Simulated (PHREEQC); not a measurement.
Predominance of Cu at 25 °C: total Cu 0.0004 mol/kgw, S(6) 0.00041, in an inert sodium salt; pH is set by adding NaOH or an inert acid, and the ionic strength runs from 0.013 to 0.54 mol/kgw over the map. No CO2 enters from the air. The second axis is log10 of total C(4) in mol/kgw; Cu is present as Cu(2), under 0.21 atm of O2. Only these solids could form: Tenorite, Malachite, Brochantite, Antlerite, Chalcanthite.  Each point names the form that holds most of the Cu.

Computed with PHREEQC (ion-association model, wateq4f.dat).

```
log total C(4) | pH from 1 to 13 in steps of 1
    -1 | bbbbbcccaaaaa
 -1.42 | bbbbbcccaaaaa
 -1.83 | bbbbbcccaaaaa
 -2.25 | bbbbbccaaaaaa
 -2.67 | bbbbbccaaaaaa
 -3.08 | bbbbbcaaaaaaa
  -3.5 | bbbbbaaaaaaaa
 -3.92 | bbbbbaaaaaaaa
 -4.33 | bbbbbaaaaaaaa
 -4.75 | bbbbbaaaaaaaa
 -5.17 | bbbbbaaaaaaaa
 -5.58 | bbbbbaaaaaaaa
    -6 | bbbbbaaaaaaaa
```

Key: a = Tenorite (solid), b = Cu+2, c = Malachite (solid).

Phases and species missing from the database can't appear, and slow reactions may keep a real system off this map.
